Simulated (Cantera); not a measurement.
Cantera with NASA thermochemical tables; ideal gases at 1 bar, condensed phases pure. Values are per mole of reaction as written; species without (g) are pure solids or liquids, kept so even where they would boil at 1 bar.

2 N2O(g) + 4 Al(g) = O2(g) + 4 AlN

| T (K) | ΔH° (kJ) | ΔS° (J/K) | ΔG° (kJ) | log10 K |
|---|---|---|---|---|
| 1725 | -2711.1 | -770.2 | -1382.6 | 41.86 |
| 1750 | -2710.2 | -769.6 | -1363.3 | 40.69 |
| 1775 | -2709.2 | -769.1 | -1344.1 | 39.55 |
| 1800 | -2708.3 | -768.6 | -1324.8 | 38.45 |
| 1825 | [?] | [?] | [?] | [?] |
| 1850 | -2706.4 | -767.6 | -1286.5 | 36.32 |
| 1875 | [?] | [?] | [?] | [?] |

**Question.** Complete the blanks.

**Answer.** 
- 1825, ΔH° (kJ): -2707.4
- 1825, ΔS° (J/K): -768.1
- 1825, ΔG° (kJ): -1305.7
- 1825, log10 K: 37.37
- 1875, ΔH° (kJ): -2705.5
- 1875, ΔS° (J/K): -767.1
- 1875, ΔG° (kJ): -1267.3
- 1875, log10 K: 35.30
